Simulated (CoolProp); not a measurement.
A single-stage vapour-compression cycle with diethyl ether: evaporating at 323.15 K (dew point), condensing at 366.15 K (bubble point), superheat 2 K, subcooling 8 K, compressor efficiency 0.65, no pressure losses. Each further row changes one setting.

Computed with CoolProp (reference Helmholtz-energy equation of state, Thol 2014).

| case | cooling COP | pressure ratio | discharge temperature (K) | refrigerating effect (kJ/kg) | volumetric capacity (kJ/m³) |
|---|---|---|---|---|---|
| as stated | 4.22 | 3.26 | 366.9 | 260 | 1300 |
| evaporating temperature 328.15 K | 4.97 | 2.79 | 366.7 | 268 | 1550 |
| condensing temperature 361.15 K | 4.92 | 2.88 | 362.4 | 273 | 1360 |
| subcooling 13 K | 4.43 | 3.26 | 366.9 | 273 | 1360 |
| superheat 12 K | 4.30 | 3.26 | 377.1 | 279 | 1340 |
| compressor efficiency 0.55 | 3.57 | 3.26 | 372.2 | 260 | 1300 |
